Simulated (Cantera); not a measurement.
Cantera with NASA thermochemical tables; ideal gases at 1 bar, condensed phases pure. Values are per mole of reaction as written; species without (g) are pure solids or liquids, kept so even where they would boil at 1 bar.

Between 448 and 1248 K, where is each reaction favourable under standard conditions?
- 2 O(g) + H₂(g) + 2 Cs ⇌ 2 CsOH


- 2 O(g) + H₂(g) + 2 Cs ⇌ 2 CsOH: ΔG° is -1139 kJ at 448 K and -839 kJ at 1248 K; it stays negative (K > 1). ΔH° is -1286 kJ and ΔS° -358 J/K at 1248 K.
